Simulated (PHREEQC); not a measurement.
PHREEQC input (Pitzer model, pitzer.dat):

```
SOLUTION 1
  temp 25
  units mol/kgw
  pH 7 charge
  S(6) 4.4
  Na 3.2
END
```

Output:

```
Initial solution 1.

-----------------------------Solution composition------------------------------

	Elements           Molality       Moles

	Na                3.200e+00   3.200e+00
	S(6)              4.400e+00   4.400e+00

----------------------------Description of solution----------------------------

                                       pH  =  -0.921      Charge balance
                                       pe  =   4.000
    Specific Conductance (µS/cm,  25°C)  = 349954
                        Density (g/cm³)  =   1.27241
                               Volume (L)  =   1.18035
                        Activity of water  =   0.819
                 Ionic strength (mol/kgw)  =   5.840e+00
                       Mass of water (kg)  =   1.000e+00
                 Total alkalinity (eq/kg)  =  -5.600e+00
                       Temperature (°C)  =  25.00
                  Electrical balance (eq)  =  -6.732e-09
 Percent error, 100*(Cat-|An|)/(Cat+|An|)  =  -0.00
                               Iterations  =  24
                         Gamma iterations  =   6
                      Osmotic coefficient  =   1.16462
                         Density of water  =   0.99704
                                  Total H  = 1.166124e+02
                                  Total O  = 7.310622e+01

----------------------------Distribution of species----------------------------

                                                    MacInnes  MacInnes
                                MacInnes       Log       Log       Log    mole V
   Species          Molality    Activity  Molality  Activity     Gamma  cm³/mol

   H+              1.920e+00   8.334e+00     0.283     0.921     0.638      0.00
   OH-             3.324e-15   9.946e-16   -14.478   -15.002    -0.524      4.51
   H2O             5.551e+01   8.189e-01     1.744    -0.087     0.000     18.07
Na            3.200e+00
   Na+             3.200e+00   3.662e+00     0.505     0.564     0.059      1.22
S(6)          4.400e+00
   HSO4-           3.680e+00   2.103e+00     0.566     0.323    -0.243     42.02
   SO4-2           7.201e-01   2.649e-03    -0.143    -2.577    -2.434     26.17

------------------------------Saturation indices-------------------------------

  Phase               SI** log IAP   log K(298 K,   1 atm)

  H2O(g)           -1.59     -0.09    1.50  H2O
  Mirabilite       -1.08     -2.32   -1.24  Na2SO4:10H2O
  Thenardite       -1.15     -1.45   -0.30  Na2SO4

**For a gas, SI = log10(fugacity). Fugacity = pressure * phi / 1 atm.
  For ideal gases, phi = 1.
```

No solid was allowed to form. In brines, pH and single-ion activities rest on the MacInnes convention. Rows of some solids may be left out of the saturation table. The pe isn't typed and stays at its default of 4, so the indices of metals, sulfur and redox gases mean little.
